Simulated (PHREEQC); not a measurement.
PHREEQC input (ion-association model, wateq4f.dat):

```
SOLUTION_MASTER_SPECIES
  Tma  Tma+  0  Tma  74.145  # tetramethylammonium, taken as a free cation
SOLUTION_SPECIES
  Tma+ = Tma+
    -log_k 0
    -gamma 4.0 0
SOLUTION 1
  temp 20
  units mol/kgw
  pH 7 charge
  F 0.1838
  Tma 0.0038
END
```

Output (species under 1e-08 mol/kgw left out):

```
Initial solution 1.

-----------------------------Solution composition------------------------------

	Elements           Molality       Moles

	F                 1.838e-01   1.838e-01
	Tma               3.800e-03   3.800e-03

----------------------------Description of solution----------------------------

                                       pH  =   2.063      Charge balance
                                       pe  =   4.000
                        Activity of water  =   0.997
                 Ionic strength (mol/kgw)  =   1.336e-02
                       Mass of water (kg)  =   1.000e+00
                 Total alkalinity (eq/kg)  =  -1.800e-01
                       Temperature (°C)  =  20.00
                  Electrical balance (eq)  =  -1.127e-12
 Percent error, 100*(Cat-|An|)/(Cat+|An|)  =  -0.00
                               Iterations  =   9
                                  Total H  = 1.111924e+02
                                  Total O  = 5.550622e+01

----------------------------Distribution of species----------------------------

                                               Log       Log       Log    mole V
   Species          Molality    Activity  Molality  Activity     Gamma  cm³/mol

   H+              9.558e-03   8.645e-03    -2.020    -2.063    -0.044      0.00
   H2O             5.551e+01   9.973e-01     1.744    -0.001     0.000     18.05
F             1.838e-01
   HF              1.019e-01   1.022e-01    -0.992    -0.990     0.001     (0)
   H2F2            3.244e-02   3.254e-02    -1.489    -1.488     0.001     (0)
   F-              9.707e-03   8.619e-03    -2.013    -2.065    -0.052     (0)
   HF2-            3.651e-03   3.242e-03    -2.438    -2.489    -0.052     (0)
Tma           3.800e-03
   Tma+            3.800e-03   3.381e-03    -2.420    -2.471    -0.051     (0)

------------------------------Saturation indices-------------------------------

  Phase               SI** log IAP   log K(293 K,   1 atm)

  H2(g)           -12.13    -15.25   -3.13  H2
  H2O(g)           -1.64     -0.00    1.64  H2O
  O2(g)           -60.66    -63.51   -2.85  O2

**For a gas, SI = log10(fugacity). Fugacity = pressure * phi / 1 atm.
  For ideal gases, phi = 1.
```

Precipitation was switched off in this run. (CH3)4N+ isn't in the database: it is added as a free cation with an ion size of 4 Å. wateq4f.dat counts part of the HF as a dimer, H2F2, which phreeqc.dat doesn't know; its constant is uncertain. Rows of some solids may be left out of the saturation table. The pe isn't typed and stays at its default of 4, so the indices of metals, sulfur and redox gases mean little.
